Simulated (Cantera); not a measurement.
Reactions in the system Cl-H-Li-O

Cantera with NASA thermochemical tables; ideal gases at 1 bar, condensed phases pure. Values are per mole of reaction as written; species without (g) are pure solids or liquids, kept so even where they would boil at 1 bar.

2 LiOH + Cl₂(g) → H₂O₂(g) + 2 LiCl(g)

```json
[
 {"T (K)": "300", "ΔH° (kJ)": "442.1", "ΔS° (J/K)": "351.3", "ΔG° (kJ)": "336.7", "log10 K": "-58.63", "condensed phases": "LiOH(s)"},
 {"T (K)": "775", "ΔH° (kJ)": "379.3", "ΔS° (J/K)": "255.7", "ΔG° (kJ)": "181.1", "log10 K": "-12.21", "condensed phases": "LiOH(l)"},
 {"T (K)": "875", "ΔH° (kJ)": "371.4", "ΔS° (J/K)": "246.2", "ΔG° (kJ)": "156.0", "log10 K": "-9.31", "condensed phases": "LiOH(l)"},
 {"T (K)": "975", "ΔH° (kJ)": "363.8", "ΔS° (J/K)": "238.0", "ΔG° (kJ)": "131.8", "log10 K": "-7.06", "condensed phases": "LiOH(l)"},
 {"T (K)": "1075", "ΔH° (kJ)": "356.5", "ΔS° (J/K)": "230.8", "ΔG° (kJ)": "108.4", "log10 K": "-5.27", "condensed phases": "LiOH(l)"},
 {"T (K)": "1175", "ΔH° (kJ)": "349.3", "ΔS° (J/K)": "224.4", "ΔG° (kJ)": "85.6", "log10 K": "-3.81", "condensed phases": "LiOH(l)"},
 {"T (K)": "1275", "ΔH° (kJ)": "342.2", "ΔS° (J/K)": "218.6", "ΔG° (kJ)": "63.5", "log10 K": "-2.60", "condensed phases": "LiOH(l)"}
]
```

Cl₂(g) + 2 LiOH → 2 LiCl(g) + 2 OH(g)

```csv
T (K),ΔH° (kJ),ΔS° (J/K),ΔG° (kJ),log10 K,condensed phases
300,657.1,484.3,511.8,-89.12,LiOH(s)
775,598.2,397.7,289.9,-19.54,LiOH(l)
875,590.5,388.4,250.7,-14.96,LiOH(l)
975,582.8,380.1,212.2,-11.37,LiOH(l)
1075,575.3,372.8,174.6,-8.48,LiOH(l)
1175,568.0,366.2,137.7,-6.12,LiOH(l)
1275,560.7,360.3,101.3,-4.15,LiOH(l)
```
